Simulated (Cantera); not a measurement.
Feed: 1 mol SiC, a varied amount of N2O, 4.5 mol H2, equilibrated at 650 Pa.

Equilibrium computed with Cantera from the NASA thermochemical tables; the gas is ideal and each condensed phase is pure. Candidate condensed phases: C, C6H6, C7H8, C8H18, H2O, Si, SiC, SiO2, Si2N2O, Si3N4; 151 gas species. Mutual solubility and eutectic melting of coexisting phases are not modelled. The tables hold silica as quartz up to 1696 K and as liquid above; real silica turns to tridymite and cristobalite and melts near 1996 K. Equilibrium is a limit: real reactors are often held back by kinetics, nucleation or transport.

Question: What condenses at these points (T in K, n(N2O) in mol): (1300, 2.8); (1200, 1.4); (1700, 1.1); (1400, 0.67); (1000, 0.53); (1100, 2.8); (1900, 0.53); (1700, 3.6)?

Answer: 
| T (K) | n(N2O) in mol | condensed phases | Si condensed (%) |
|---|---|---|---|
| 1300 | 2.8 | SiO2 + Si2N2O | 100.0 |
| 1200 | 1.4 | C + Si2N2O | 100.0 |
| 1700 | 1.1 | SiC + Si2N2O | 54.0 |
| 1400 | 0.67 | C + SiC + Si2N2O | 100.0 |
| 1000 | 0.53 | C + SiO2 + Si2N2O | 100.0 |
| 1100 | 2.8 | C + SiO2 | 100.0 |
| 1900 | 0.53 | SiC | 73.2 |
| 1700 | 3.6 | SiO2 | 99.7 |
